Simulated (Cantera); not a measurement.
An adiabatic, constant-pressure homogeneous reactor starts with C₂H₄ : O₂ : N₂ = 1 : 5.56 : 20.9 (molar parts), equivalence ratio 0.54, at 1175 K and 2.10 bar.

Cantera simulation using GRI-Mech 3.0 (53 species, 325 reactions); the numbers are that mechanism's predictions, not measurements. GRI-Mech 3.0 was tuned for natural gas; its chemistry of ethylene as a main component is partial and can be far from experiment.

Q: Predict: time of steepest temperature rise; temperature at 0.300 s; equilibrium temperature; x(O₂) at 0.300 s; x(N₂O) at 0.300 s; x(H₂) at 0.300 s; x(H) at 0.300 s.

A: 
```json
{
  "time_of_steepest_temperature_rise": "0.827 ms",
  "temperature at 0.300 s": "2354 K",
  "equilibrium_temperature": "2354 K",
  "x(O₂) at 0.300 s": "0.0870 (gas-phase equilibrium 0.0870)",
  "x(N₂O) at 0.300 s": "8.68e-7 (gas-phase equilibrium 8.68e-7)",
  "x(H₂) at 0.300 s": "0.000458 (gas-phase equilibrium 0.000458)",
  "x(H) at 0.300 s": "0.000189 (gas-phase equilibrium 0.000189)"
}
```
